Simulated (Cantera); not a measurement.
Charge: 1 mol acetone, 0.021 mol H₂O, 25 mol H₂, held at 26.0 Pa.

These are equilibrium values from Cantera (NASA tables, ideal gas, pure condensed phases), not measurements of a reactor. Candidate condensed phases: C, C₆H₆, C₇H₈, C₈H₁₈, H₂O; 110 gas species. The feed counts by its element totals alone. Rates play no part. All values below are at 1873 K.

Base state: H₂ 0.927, H 0.0385, CO 0.0345, C₂H₂ (acetylene) 0.000289 (mole fractions); condensed: C(graphite).

Question: What changes in the equilibrium state with this change: H₂O from 0.021 to 3.6 mol?

Answer: 
```tsv
species	before	after
H₂	0.927	0.834
CO	0.0345	0.0840
H₂O	1.67e-9	0.0442
H	0.0385	0.0366
CO₂	<1e-9	0.00108
C₂H₂ (acetylene)	0.000289	<1e-9
C(graphite), mol	1.96	0
```
